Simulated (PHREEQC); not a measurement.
Part of a PHREEQC output (ion-association model, wateq4f.dat) (species under 1e-09 mol/kgw left out):

```
Initial solution 1.

-----------------------------Solution composition------------------------------

	Elements           Molality       Moles

	Ca                5.000e-04   5.000e-04

----------------------------Description of solution----------------------------

                                       pH  =  10.978      Charge balance
                                       pe  =   4.000
                        Activity of water  =   1.000
                 Ionic strength (mol/kgw)  =   1.486e-03
                       Mass of water (kg)  =   1.000e+00
                 Total alkalinity (eq/kg)  =   1.000e-03
                       Temperature (°C)  =  25.00
                  Electrical balance (eq)  =  -2.547e-15
 Percent error, 100*(Cat-|An|)/(Cat+|An|)  =  -0.00
                               Iterations  =   9
                                  Total H  = 1.110134e+02
                                  Total O  = 5.550722e+01

----------------------------Distribution of species----------------------------

                                               Log       Log       Log    mole V
   Species          Molality    Activity  Molality  Activity     Gamma  cm³/mol

   OH-             9.932e-04   9.510e-04    -3.003    -3.022    -0.019     (0)
   H2O             5.551e+01   1.000e+00     1.744    -0.000     0.000     18.07
Ca            5.000e-04
   Ca+2            4.932e-04   4.162e-04    -3.307    -3.381    -0.074     (0)
   CaOH+           6.843e-06   6.561e-06    -5.165    -5.183    -0.018     (0)

------------------------------Saturation indices-------------------------------

  Phase               SI** log IAP   log K(298 K,   1 atm)

  H2(g)           -29.96    -33.11   -3.15  H2
  H2O(g)           -1.51     -0.00    1.51  H2O
  O2(g)           -23.28    -26.17   -2.89  O2
  Portlandite      -4.23     18.57   22.80  Ca(OH)2

**For a gas, SI = log10(fugacity). Fugacity = pressure * phi / 1 atm.
  For ideal gases, phi = 1.
```

Task: What share of the Ca does its main species hold, and what mean charge does dissolved Ca carry?

Result: Ca+2 holds 99 % of the Ca; over all its species the charge per Ca is 1.99.

No solid was allowed to form. Rows of some solids may be left out of the saturation table. The pe isn't typed and stays at its default of 4, so the indices of metals, sulfur and redox gases mean little.
